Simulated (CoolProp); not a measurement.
The fluid at 332.17 K and 0.67 MPa flows at 0.96 m/s in a round tube of 6 mm bore and 1.5 µm roughness, fully developed (64/Re and Nu = 3.66 if laminar; Colebrook and Gnielinski if turbulent). The same conditions are run with several fluids, on thermodynamics alone (safety and materials aside).

Model: reference Helmholtz-energy equation of state of each fluid (R227EA: Lemmon 2016; CHF3 (R23): Penoncello 2003; propane: Lemmon 2009; CH2F2 (R32): Tillner-Roth 1997), in CoolProp.

Question: Rank R227EA, CHF3 (R23), propane, CH2F2 (R32) by Reynolds number, highest first.

Answer: R227EA (21000), propane (7350), CHF3 (R23) (6140), CH2F2 (R32) (5170)

```json
[
 {"fluid": "R227EA", "Darcy friction factor": "0.0261", "pressure drop (Pa/m)": "95.7", "heat-transfer coefficient (W/(m² K))": "153", "mass flow (kg/h)": "4.66"},
 {"fluid": "CHF3 (R23)", "Darcy friction factor": "0.0356", "pressure drop (Pa/m)": "48.1", "heat-transfer coefficient (W/(m² K))": "56.8", "mass flow (kg/h)": "1.72"},
 {"fluid": "propane", "Darcy friction factor": "0.0339", "pressure drop (Pa/m)": "30.3", "heat-transfer coefficient (W/(m² K))": "90.4", "mass flow (kg/h)": "1.14"},
 {"fluid": "CH2F2 (R32)", "Darcy friction factor": "0.0373", "pressure drop (Pa/m)": "38.3", "heat-transfer coefficient (W/(m² K))": "51.7", "mass flow (kg/h)": "1.31"}
]
```

Transport values come from each fluid's own correlations; those of R227EA, CH2F2 (R32) are estimates that may be off by 10 % or more.
